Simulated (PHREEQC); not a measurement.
Part of a PHREEQC output (ion-association model, phreeqc.dat) (species under 1e-09 mol/kgw left out):

```
Initial solution 1.

-----------------------------Solution composition------------------------------

	Elements           Molality       Moles

	C(4)              4.400e-03   4.400e-03
	K                 8.800e-03   8.800e-03
	Tma               1.100e-03   1.100e-03

----------------------------Description of solution----------------------------

                                       pH  =  10.661      Charge balance
                                       pe  =   4.000
    Specific Conductance (µS/cm,  44°C)  = 2081
                        Density (g/cm³)  =   0.99126
                               Volume (L)  =   1.00955
                        Activity of water  =   1.000
                 Ionic strength (mol/kgw)  =   1.344e-02
                       Mass of water (kg)  =   1.000e+00
                 Total alkalinity (eq/kg)  =   9.900e-03
                       Total CO2 (mol/kg)  =   4.400e-03
                       Temperature (°C)  =  44.00
                  Electrical balance (eq)  =  -1.165e-12
 Percent error, 100*(Cat-|An|)/(Cat+|An|)  =  -0.00
                               Iterations  =   8
                                  Total H  = 1.110153e+02
                                  Total O  = 5.552138e+01

----------------------------Distribution of species----------------------------

                                               Log       Log       Log    mole V
   Species          Molality    Activity  Molality  Activity     Gamma  cm³/mol

   OH-             1.964e-03   1.734e-03    -2.707    -2.761    -0.054     -3.66
   H2O             5.551e+01   9.997e-01     1.744    -0.000     0.000     18.19
C(4)          4.400e-03
   CO3-2           3.536e-03   2.217e-03    -2.451    -2.654    -0.203     -4.62
   HCO3-           8.636e-04   7.685e-04    -3.064    -3.114    -0.051     25.70
   CO2             3.268e-08   3.278e-08    -7.486    -7.484     0.001     35.36
K             8.800e-03
   K+              8.800e-03   7.775e-03    -2.056    -2.109    -0.054      9.56
Tma           1.100e-03
   Tma+            1.100e-03   9.735e-04    -2.959    -3.012    -0.053     (0)

------------------------------Saturation indices-------------------------------

  Phase               SI** log IAP   log K(317 K,   1 atm)

  CO2(g)           -5.82     -7.48   -1.66  CO2
  H2(g)           -29.42    -32.55   -3.13  H2
  H2O(g)           -1.05     -0.00    1.05  H2O
  O2(g)           -18.51    -21.52   -3.00  O2

**For a gas, SI = log10(fugacity). Fugacity = pressure * phi / 1 atm.
  For ideal gases, phi = 1.
```

**Question.** What share of the C does its main species hold, and what mean charge does dissolved C carry?

**Answer.** CO3-2 holds 80 % of the C; over all its species the charge per C is -1.80.

Precipitation was switched off in this run. (CH3)4N+ isn't in the database: it is added as a free cation with an ion size of 4 Å. Away from 25 °C the constants follow the database's enthalpies or fits; those with neither stay at their 25 °C values. Rows of some solids may be left out of the saturation table. The pe isn't typed and stays at its default of 4, so the indices of metals, sulfur and redox gases mean little. The printed conductance leaves out ions that have no diffusion coefficient in the database. Solids whose constants lack an enthalpy keep their 25 °C log K in the table.
